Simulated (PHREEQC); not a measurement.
Part of a PHREEQC output (ion-association model, phreeqc.dat) (species under 1e-09 mol/kgw left out):

```
Initial solution 1.

-----------------------------Solution composition------------------------------

	Elements           Molality       Moles

	Ca                1.600e-03   1.600e-03
	Cl                3.246e-03   3.246e-03
	F                 1.300e-01   1.300e-01
	K                 4.600e-05   4.600e-05

----------------------------Description of solution----------------------------

                                       pH  =   1.947      Charge balance
                                       pe  =   4.000
    Specific Conductance (µS/cm,  25°C)  = 4895
                        Density (g/cm³)  =   1.01144
                               Volume (L)  =   0.99143
                        Activity of water  =   0.998
                 Ionic strength (mol/kgw)  =   1.746e-02
                       Mass of water (kg)  =   1.000e+00
                 Total alkalinity (eq/kg)  =  -1.300e-01
                       Temperature (°C)  =  25.00
                           Pressure (atm)  = 300.00
                  Electrical balance (eq)  =  -4.975e-11
 Percent error, 100*(Cat-|An|)/(Cat+|An|)  =  -0.00
                               Iterations  =   8
                                  Total H  = 1.111424e+02
                                  Total O  = 5.550622e+01

----------------------------Distribution of species----------------------------

                                               Log       Log       Log    mole V
   Species          Molality    Activity  Molality  Activity     Gamma  cm³/mol

   H+              1.261e-02   1.130e-02    -1.899    -1.947    -0.048      0.00
   H2O             5.551e+01   9.976e-01     1.744    -0.001     0.000     17.83
Ca            1.600e-03
   Ca+2            1.600e-03   9.741e-04    -2.796    -3.011    -0.215    -15.84
Cl            3.246e-03
   Cl-             3.246e-03   2.846e-03    -2.489    -2.546    -0.057     18.34
F             1.300e-01
   HF              1.139e-01   1.143e-01    -0.944    -0.942     0.002     13.05
   F-              9.086e-03   7.956e-03    -2.042    -2.099    -0.058     -0.46
   HF2-            3.529e-03   3.101e-03    -2.452    -2.508    -0.056     22.25
K             4.600e-05
   K+              4.600e-05   4.030e-05    -4.337    -4.395    -0.057     10.00

------------------------------Saturation indices-------------------------------

  Phase               SI** log IAP   log K(298 K, 300 atm)

  Fluorite          3.22     -7.21  -10.43  CaF2
  H2(g)           -11.94    -15.19   -3.25  H2
  H2O(g)           -1.41     -0.00    1.41  H2O
  O2(g)           -59.21    -62.26   -3.05  O2
  Sylvite          -7.89     -6.94    0.95  KCl

**For a gas, SI = log10(fugacity). Fugacity = pressure * phi / 1 atm.
  For ideal gases, phi = 1.
```

Q: What share of the F does its main species hold, and what mean charge does dissolved F carry?

A: HF holds 88 % of the F; over all its species the charge per F is -0.10.

Precipitation was switched off in this run. Saturation is exceeded, for instance for Fluorite; the values hold only as long as no solid forms. Under pressure, the constants of complexes without a molar volume in the database are unreliable. Rows of some solids may be left out of the saturation table. The pe isn't typed and stays at its default of 4, so the indices of metals, sulfur and redox gases mean little. The printed conductance leaves out ions that have no diffusion coefficient in the database. Solids without a molar volume get a wrong pressure term in the table.
